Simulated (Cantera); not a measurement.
An adiabatic, constant-volume homogeneous reactor starts with C3H8 : O2 : N2 = 1 : 8.93 : 33.6 (molar parts), equivalence ratio 0.56, at 1150 K and 1.10 bar. Integrator tolerance rtol = 1e-08.

Model: GRI-Mech 3.0 (53 species, 325 reactions), integrated in Cantera. GRI-Mech 3.0 was tuned for natural gas; its chemistry of propane as a main component is partial and can be far from experiment.

| quantity | before | after |
|---|---|---|
| time of steepest temperature rise | 15.3 ms | 0.151 s |
| temperature at 0.600 s | 2507 K | 2451 K |
| equilibrium temperature | 2507 K | 2451 K |
| x(C3H8) at 0.600 s | <1e-12 (gas-phase equilibrium <1e-12) | <1e-12 (gas-phase equilibrium <1e-12) |
| x(O2) at 0.600 s | 0.0805 (gas-phase equilibrium 0.0805) | 0.0811 (gas-phase equilibrium 0.0811) |
| x(CO) at 0.600 s | 0.00531 (gas-phase equilibrium 0.00531) | 0.00389 (gas-phase equilibrium 0.00389) |
| x(C2H4) at 0.600 s | <1e-12 (gas-phase equilibrium <1e-12) | <1e-12 (gas-phase equilibrium <1e-12) |
| x(CH2CO) at 0.600 s | <1e-12 (gas-phase equilibrium <1e-12) | <1e-12 (gas-phase equilibrium <1e-12) |
| x(H2O2) at 0.600 s | 2.66e-7 (gas-phase equilibrium 2.66e-7) | 2.49e-7 (gas-phase equilibrium 2.49e-7) |

Which change was made?
A) constant pressure in place of constant volume
B) O2 8.93 to 2.7 parts
C) initial temperature 1150 to 1425 K
D) initial temperature 1150 to 1050 K

D, initial temperature 1150 to 1050 K
